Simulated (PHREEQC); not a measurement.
NaOH is added in steps, without added water, to 1 kg of water holding 6.1 mmol/kgw HF, 1.4 mmol/kgw NH4HF2 and 0.5 mmol/kgw (NH4)2SiF6, at 20 °C. Oxygen is held at 0.21 atm. No CO2 enters from the air. Nothing may precipitate in this run.

Base run: PHREEQC, ion-association model, wateq4f.dat. Each further column changes one thing. The table gives H4SiO4 (mol/kgw).

| NaOH added (mol) | base | HF from 0.0061 to 0.00305 mol/kgw | (NH4)2SiF6 from 0.0005 to 0.00075 mol/kgw | NH4HF2 replaced by NH4BF4 at the same molality | solids may form |
|---|---|---|---|---|---|
| 0 | 7.26e-8 | 9.28e-7 | 1.08e-7 | 4.21e-7 | 7.26e-8 |
| 0.003833 | 2.17e-7 | 6.27e-5 | 3.24e-7 | 7.76e-7 | 2.17e-7 |
| 0.007667 | 0.000159 | 0.000382 | 0.000172 | 1.06e-5 | 8.78e-5 |
| 0.0115 | 0.000256 | 1.21e-5 | 0.000640 | 0.000399 | 8.77e-5 |
| 0.01533 | 8.93e-6 | 4.33e-6 | 3.11e-5 | 0.000267 | 8.93e-6 |
| 0.01917 | 3.81e-6 | 2.57e-6 | 7.80e-6 | 1.01e-5 | 3.81e-6 |
| 0.023 | 2.36e-6 | 1.79e-6 | 4.30e-6 | 4.03e-6 | 2.36e-6 |

In at least one series the solution becomes supersaturated in solids that the run did not let form, among them Quartz. SiF6-2 is the database's only silicon fluoride. Real BF4- forms and hydrolyses slowly; the run takes it at equilibrium. Solids allowed in the column 'solids may form': Quartz.
